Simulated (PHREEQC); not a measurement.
PHREEQC input (ion-association model, wateq4f.dat):

```
SOLUTION 1
  temp 25
  units mmol/kgw
  pH 7 charge
  Li 6.1
  Si 0.02
  C(4) 0.035
  K 0.07
END
```

Output:

```
Initial solution 1.

-----------------------------Solution composition------------------------------

	Elements           Molality       Moles

	C(4)              3.500e-05   3.500e-05
	K                 7.000e-05   7.000e-05
	Li                6.100e-03   6.100e-03
	Si                2.000e-05   2.000e-05

----------------------------Description of solution----------------------------

                                       pH  =  11.747      Charge balance
                                       pe  =   4.000
                        Activity of water  =   1.000
                 Ionic strength (mol/kgw)  =   6.205e-03
                       Mass of water (kg)  =   1.000e+00
                 Total alkalinity (eq/kg)  =   6.170e-03
                       Total CO2 (mol/kg)  =   3.500e-05
                       Temperature (°C)  =  25.00
                  Electrical balance (eq)  =  -1.024e-15
 Percent error, 100*(Cat-|An|)/(Cat+|An|)  =  -0.00
                               Iterations  =  11
                                  Total H  = 1.110186e+02
                                  Total O  = 5.551248e+01

----------------------------Distribution of species----------------------------

                                               Log       Log       Log    mole V
   Species          Molality    Activity  Molality  Activity     Gamma  cm³/mol

   OH-             6.080e-03   5.586e-03    -2.216    -2.253    -0.037     (0)
   H+              1.931e-12   1.792e-12   -11.714   -11.747    -0.033      0.00
   H2O             5.551e+01   9.998e-01     1.744    -0.000     0.000     18.07
C(4)          3.500e-05
   CO3-2           3.398e-05   2.456e-05    -4.469    -4.610    -0.141     (0)
   HCO3-           1.018e-06   9.384e-07    -5.992    -6.028    -0.035     (0)
   CO2             3.776e-12   3.781e-12   -11.423   -11.422     0.001     (0)
H(0)          4.539e-35
   H2              2.270e-35   2.273e-35   -34.644   -34.643     0.001     (0)
K             7.000e-05
   K+              7.000e-05   6.432e-05    -4.155    -4.192    -0.037     (0)
Li            6.100e-03
   Li+             6.100e-03   5.631e-03    -2.215    -2.249    -0.035     (0)
O(0)          1.611e-23
   O2              8.054e-24   8.066e-24   -23.094   -23.093     0.001     (0)
Si            2.000e-05
   H3SiO4-         1.888e-05   1.736e-05    -4.724    -4.760    -0.036     (0)
   H2SiO4-2        9.118e-07   6.590e-07    -6.040    -6.181    -0.141     (0)
   H4SiO4          2.107e-07   2.110e-07    -6.676    -6.676     0.001     (0)

------------------------------Saturation indices-------------------------------

  Phase               SI** log IAP   log K(298 K,   1 atm)

  Chalcedony       -3.12     -6.68   -3.55  SiO2
  CO2(g)           -9.95    -11.42   -1.47  CO2
  Cristobalite     -3.09     -6.68   -3.59  SiO2
  H2(g)           -31.49    -34.64   -3.15  H2
  H2O(g)           -1.51     -0.00    1.51  H2O
  O2(g)           -20.20    -23.09   -2.89  O2
  Quartz           -2.70     -6.68   -3.98  SiO2
  Silicagel        -3.66     -6.68   -3.02  SiO2
  SiO2(a)          -3.96     -6.68   -2.71  SiO2

**For a gas, SI = log10(fugacity). Fugacity = pressure * phi / 1 atm.
  For ideal gases, phi = 1.
```

This is a speciation only: nothing precipitates in the calculation. Species that the database lacks are ignored. Rows of some solids may be left out of the saturation table. The pe isn't typed and stays at its default of 4, so the indices of metals, sulfur and redox gases mean little.
